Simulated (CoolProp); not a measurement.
A simple Rankine cycle with acetone: condensing at 302.15 K, boiler at 4.13 MPa, turbine inlet 539.5 K, turbine efficiency 0.85, pump efficiency 0.6, no recuperator. Each further row changes one setting.

Computed with CoolProp (reference Helmholtz-energy equation of state, Lemmon 2006). It is a short technical equation, of lower accuracy than the large ones.

```csv
case,thermal efficiency (%),net work (kJ/kg),heat in (kJ/kg),turbine exit temperature (K),volume ratio over the turbine
as stated,25.4,209,820,358.2,110
condensing temperature 294.15 K,26.5,222,837,348.5,152
boiler pressure 2.89 MPa,24.6,211,858,381.5,70.9
turbine efficiency 0.75,22.3,183,820,375.0,116
```
